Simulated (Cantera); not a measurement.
A perfectly stirred reactor is fed with C2H4 : O2 : N2 = 1 : 4.76 : 21.9 (molar parts), equivalence ratio 0.63, at 760 Torr; it is adiabatic with a 525 K inlet, and is followed from long to short residence time, starting on the burning branch (τ in s: 0.16, 0.071, 0.031, 0.014, 0.006, 0.0026, 0.0011, 0.0005, 0.00022, 9.5e-05, 4.2e-05).

Detailed kinetics in Cantera: GRI-Mech 3.0 (53 species, 325 reactions). GRI-Mech 3.0 was tuned for natural gas; its chemistry of ethylene as a main component is partial and can be far from experiment.

Question: What does this change do: inlet temperature 525 to 323 K?

Answer: 
```json
[
 {"quantity": "blow-out, bracketed by the residence times tried", "before": "burning at 95.0 µs, out at 42.0 µs", "after": "burning at 0.220 ms, out at 95.0 µs"},
 {"quantity": "x(C2H4) at τ = 0.160 s", "before": "2.95e-6", "after": "4.96e-6"},
 {"quantity": "x(O2) at τ = 0.160 s", "before": "0.0635", "after": "0.0636"},
 {"quantity": "x(H) at τ = 0.160 s", "before": "2.52e-5", "after": "1.83e-5"},
 {"quantity": "x(CO) at τ = 0.160 s", "before": "0.000552", "after": "0.000443"},
 {"quantity": "x(CH2CO) at τ = 0.160 s", "before": "1.43e-6", "after": "2.70e-6"},
 {"quantity": "x(C2H4) at τ = 2.60 ms", "before": "3.25e-5", "after": "5.17e-5"},
 {"quantity": "x(O2) at τ = 2.60 ms", "before": "0.0652", "after": "0.0656"},
 {"quantity": "x(H) at τ = 2.60 ms", "before": "0.000937", "after": "0.000725"},
 {"quantity": "x(CO) at τ = 2.60 ms", "before": "0.00612", "after": "0.00573"},
 {"quantity": "x(CH2CO) at τ = 2.60 ms", "before": "2.08e-5", "after": "3.06e-5"}
]
```

Question: What does this change do: pressure from 760 Torr to 2700 Torr?

Answer: 
```csv
quantity,before,after
"blow-out, bracketed by the residence times tried","burning at 95.0 µs, out at 42.0 µs","burning at 95.0 µs, out at 42.0 µs"
x(C2H4) at τ = 0.160 s,2.95e-6,2.00e-6
x(O2) at τ = 0.160 s,0.0635,0.0635
x(H) at τ = 0.160 s,2.52e-5,3.15e-6
x(CO) at τ = 0.160 s,0.000552,0.000177
x(CH2CO) at τ = 0.160 s,1.43e-6,8.49e-7
x(C2H4) at τ = 2.60 ms,3.25e-5,2.82e-5
x(O2) at τ = 2.60 ms,0.0652,0.0643
x(H) at τ = 2.60 ms,0.000937,0.000107
x(CO) at τ = 2.60 ms,0.00612,0.00238
x(CH2CO) at τ = 2.60 ms,2.08e-5,1.79e-5
```
